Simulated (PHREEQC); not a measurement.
Solution A (170 mmol/kgw HNO3) is mixed with solution B (0.011 mol/kgw NaOH, 0.00025 mol/kgw CaCl2 and 1.3e-05 mol/kgw H4SiO4) at 20 °C; shares are by mass of water, 1 kg in all. Oxygen alone is held at its pressure in air (log pO2 = -0.68). The system is closed to CO2. Nothing may precipitate in this run.

Equilibrium calculation in PHREEQC: ion-association model, phreeqc.dat.

Question: Predict pH, Ca+2 (mol/kgw), H4SiO4 (mol/kgw) at share of solution B = 0.2, 0.3, 0.35, 0.7, 0.9.

Answer: 
```
share of solution B    pH  Ca+2 (mol/kgw)  H4SiO4 (mol/kgw)
-------------------  ----  --------------  ----------------
0.2                  0.96         5.00e-5           2.60e-6
0.3                  1.02         7.50e-5           3.90e-6
0.35                 1.06         8.75e-5           4.55e-6
0.7                  1.43        0.000175           9.10e-6
0.9                  2.20        0.000225           1.17e-5
```
